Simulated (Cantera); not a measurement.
An adiabatic, constant-volume homogeneous reactor starts with C2H4 : O2 : N2 = 1 : 4.55 : 17.1 (molar parts), at 1598 K and 27.6 atm. Integrator tolerance rtol = 1e-08.

Detailed kinetics in Cantera: GRI-Mech 3.0 (53 species, 325 reactions). GRI-Mech 3.0 was tuned for natural gas; its chemistry of ethylene as a main component is partial and can be far from experiment. The pressure lies above the range GRI-Mech 3.0 was tuned for (to about 10 atm). Above 3000 K some thermodynamic fits are extrapolated.

What does this change do: C2H4 1 to 1.6 parts?


```
quantity                                                            before                                      after
---------------------------------  ---------------------------------------  -----------------------------------------
time of steepest temperature rise                                  2.07 µs                                    1.75 µs
temperature at 0.400 s                                              3076 K                                     3372 K
equilibrium temperature                                             3076 K                                     3372 K
x(C2H4) at 0.400 s                   <1e-12 (gas-phase equilibrium <1e-12)      <1e-12 (gas-phase equilibrium <1e-12)
x(O2) at 0.400 s                     0.0580 (gas-phase equilibrium 0.0580)      0.0158 (gas-phase equilibrium 0.0158)
x(CH2) at 0.400 s                    <1e-12 (gas-phase equilibrium <1e-12)  1.17e-11 (gas-phase equilibrium 1.24e-11)
x(NO) at 0.400 s                     0.0265 (gas-phase equilibrium 0.0265)      0.0183 (gas-phase equilibrium 0.0183)
x(CO2) at 0.400 s                    0.0697 (gas-phase equilibrium 0.0697)      0.0615 (gas-phase equilibrium 0.0615)
x(CH3) at 0.400 s                    <1e-12 (gas-phase equilibrium <1e-12)  1.11e-11 (gas-phase equilibrium 1.38e-11)
x(N2O) at 0.400 s                  1.07e-5 (gas-phase equilibrium 1.07e-5)    7.83e-6 (gas-phase equilibrium 7.83e-6)
```
